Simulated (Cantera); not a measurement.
Input: 1 mol Fe2O3, a varied amount of H2O, at 13.3 mbar.

Method: chemical equilibrium by Gibbs-energy minimisation in Cantera with the NASA 1993 tables (ideal gas, pure condensed phases). Candidate condensed phases: Fe, FeO, Fe(OH)2, Fe(OH)3, Fe2O3, Fe3O4, H2O; 12 gas species. Mutual solubility and eutectic melting of coexisting phases are not modelled. Equilibrium is a limit: real reactors are often held back by kinetics, nucleation or transport.

Problem. What condenses at these points (T in K, n(H2O) in mol): (1350, 0.14); (1100, 0.14); (1275, 0.53); (1200, 0.098); (1200, 0.3)?

Solution. 
| T (K) | n(H2O) in mol | condensed phases | Fe condensed (%) |
|---|---|---|---|
| 1350 | 0.14 | Fe2O3 + Fe3O4 | 100.0 |
| 1100 | 0.14 | Fe2O3 | 100.0 |
| 1275 | 0.53 | Fe2O3 + Fe3O4 | 100.0 |
| 1200 | 0.098 | Fe2O3 | 100.0 |
| 1200 | 0.3 | Fe2O3 | 100.0 |
